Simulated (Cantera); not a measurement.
A Cantera script and what it prints.

```python
import numpy as np
import cantera as ct

gas_names = """
    C CH CH2 CH3 CH2OH CH3O CH4 CH3OH CO CO2 COOH C2 C2H CHCO,ketyl C2H2,acetylene C2H2,vinylidene
    CH2CO,ketene C2H3,vinyl CH3CO,acetyl C2H4 C2H4O,ethylen CH3CHO,ethanal CH3COOH (HCOOH)2 C2H5 C2H6
    CH3OCH3 C2H5OH C2O C3 C3H3,propargyl C3H4,allene C3H4,propyne C3H4,cyclo- C3H5,allyl C3H6,propylene
    C3H6,cyclo- C3H6O C3H7,n-propyl C3H7,i-propyl C3H8 C3H8O,1propanol C3H8O,2propanol C3O2 C4 C4H2
    C4H4,1,3-cyclo- C4H6,butadiene C4H6,2-butyne C4H6,cyclo- C4H8,1-butene C4H8,cis2-buten
    C4H8,tr2-butene C4H8,isobutene C4H8,cyclo- (CH3COOH)2 C4H9,n-butyl C4H9,i-butyl C4H9,s-butyl
    C4H9,t-butyl C4H10,isobutane C4H10,n-butane C5 C5H6,1,3cyclo- C5H8,cyclo- C5H10,1-pentene
    C5H10,cyclo- C5H11,pentyl C5H11,t-pentyl C5H12,n-pentane C5H12,i-pentane CH3C(CH3)2CH3 C6H2
    C6H5,phenyl C6H5O,phenoxy C6H6 C6H5OH,phenol C6H10,cyclo- C6H12,1-hexene C6H12,cyclo- C6H13,n-hexyl
    C7H7,benzyl C7H8 C7H8O,cresol C7H14,1-heptene C7H15,n-heptyl C7H16,n-heptane C8H8,styrene
    C8H10,ethylbenz C8H16,1-octene C8H17,n-octyl C8H18,isooctane C8H18,n-octane C9H19,n-nonyl
    C10H8,naphthale C10H21,n-decyl C12H9,o-bipheny C12H10,bipheny H HCO HO2 H2 HCHO,formaldehy HCOOH H2O
    H2O2 O OH O2 O3 Si SiC SiC2 SiC4H12 SiH SiH2 SiH3 SiH4 SiO SiO2 Si2 Si2C Si3
""".split()
cond_names = """
    C(gr) C6H6(L) C7H8(L) C8H18(L),n-octa H2O(s) H2O(L) Si(cr) Si(L) SiC(b) SiO2(Lqz) SiO2(hqz) SiO2(L)
""".split()


def load(file, names, dense=False):
    # The tables refer to 1 bar. Condensed volumes are neglected.
    table = {s.name: s for s in ct.Species.list_from_file(file)}
    out = []
    for n in names:
        d = dict(table[n].input_data)
        d["thermo"] = dict(d["thermo"], **{"reference-pressure": 1e5})
        if dense:
            d["equation-of-state"] = {"model": "constant-volume", "density": "1e6 g/cm^3"}
        out.append(ct.Species.from_dict(d))
    return out


gas = ct.Solution(thermo="ideal-gas", species=load("nasa_gas.yaml", gas_names))
cond = {s.name: ct.Solution(thermo="fixed-stoichiometry", species=[s], name=s.name)
        for s in load("nasa_condensed.yaml", cond_names, dense=True)}
atoms = {
    'Si': {'Si': 1},
    'CO2': {'C': 1, 'O': 2},
    'H2': {'H': 2},
    'H2O': {'H': 2, 'O': 1},
}
top_T = {'C(gr)': 4500, 'SiC(b)': 3050}  # K; cautious upper limits of use, not melting points


def equilibrate(T, P, feed):
    n = {}
    for name, mol in feed.items():
        for a, k in atoms[name].items():
            n[a] = n.get(a, 0.0) + k * mol
    gas.TPX = T, P, n
    mass = sum(n.values()) * gas.mean_molecular_weight
    gas.equilibrate("TP")
    valid = [c for c in cond.values() if c.min_temp <= T <= top_T.get(c.name, c.max_temp)]
    mix = ct.Mixture([(gas, mass / gas.mean_molecular_weight)] + [(c, 0.0) for c in valid])
    mix.T, mix.P = T, P
    mix.equilibrate("TP", solver="vcs", rtol=1e-11, max_steps=5000)
    return mix


results = []
P = 3500  # Pa
for T in [1275, 1375, 1475, 1575, 1675, 1775, 1875, 1975, 2075, 2175]:
    for m in [7.9, 12, 18, 28, 42, 65, 99, 150]:
        feed = {'Si': 1, 'CO2': 3.9, 'H2': m, 'H2O': 3.7}  # mol
        mix = equilibrate(T, P, feed)
        results.append((T, P, feed, dict(zip(mix.species_names, mix.species_moles))))

for T, P, feed, n in results:
    print(f"{T:7g} {feed['H2']:10.4g}  " + (" + ".join(c for c in cond_names if n.get(c, 0) > 1e-12) or "gas only"))
```

Output:

```
   1275        7.9  SiO2(hqz)
   1275         12  SiO2(hqz)
   1275         18  SiO2(hqz)
   1275         28  SiO2(hqz)
   1275         42  SiO2(hqz)
   1275         65  SiO2(hqz)
   1275         99  SiO2(hqz)
   1275        150  SiO2(hqz)
   1375        7.9  SiO2(hqz)
   1375         12  SiO2(hqz)
   1375         18  SiO2(hqz)
   1375         28  SiO2(hqz)
   1375         42  SiO2(hqz)
   1375         65  SiO2(hqz)
   1375         99  SiO2(hqz)
   1375        150  SiO2(hqz)
   1475        7.9  SiO2(hqz)
   1475         12  SiO2(hqz)
   1475         18  SiO2(hqz)
   1475         28  SiO2(hqz)
   1475         42  SiO2(hqz)
   1475         65  SiO2(hqz)
   1475         99  SiO2(hqz)
   1475        150  SiO2(hqz)
   1575        7.9  SiO2(hqz)
   1575         12  SiO2(hqz)
   1575         18  SiO2(hqz)
   1575         28  SiO2(hqz)
   1575         42  SiO2(hqz)
   1575         65  SiO2(hqz)
   1575         99  SiO2(hqz)
   1575        150  SiO2(hqz)
   1675        7.9  SiO2(hqz)
   1675         12  SiO2(hqz)
   1675         18  SiO2(hqz)
   1675         28  SiO2(hqz)
   1675         42  SiO2(hqz)
   1675         65  SiO2(hqz)
   1675         99  SiO2(hqz)
   1675        150  SiO2(hqz)
   1775        7.9  SiO2(L)
   1775         12  SiO2(L)
   1775         18  SiO2(L)
   1775         28  SiO2(L)
   1775         42  SiO2(L)
   1775         65  SiO2(L)
   1775         99  SiO2(L)
   1775        150  SiO2(L)
   1875        7.9  SiO2(L)
   1875         12  SiO2(L)
   1875         18  SiO2(L)
   1875         28  SiO2(L)
   1875         42  SiO2(L)
   1875         65  SiO2(L)
   1875         99  SiO2(L)
   1875        150  SiO2(L)
   1975        7.9  SiO2(L)
   1975         12  SiO2(L)
   1975         18  SiO2(L)
   1975         28  SiO2(L)
   1975         42  SiO2(L)
   1975         65  SiO2(L)
   1975         99  gas only
   1975        150  gas only
   2075        7.9  SiO2(L)
   2075         12  SiO2(L)
   2075         18  SiO2(L)
   2075         28  SiO2(L)
   2075         42  gas only
   2075         65  gas only
   2075         99  gas only
   2075        150  gas only
   2175        7.9  SiO2(L)
   2175         12  SiO2(L)
   2175         18  gas only
   2175         28  gas only
   2175         42  gas only
   2175         65  gas only
   2175         99  gas only
   2175        150  gas only
```

Equilibrium computed with Cantera from the NASA thermochemical tables; the gas is ideal and each condensed phase is pure. The tables hold silica as quartz up to 1696 K and as liquid above; real silica turns to tridymite and cristobalite and melts near 1996 K.
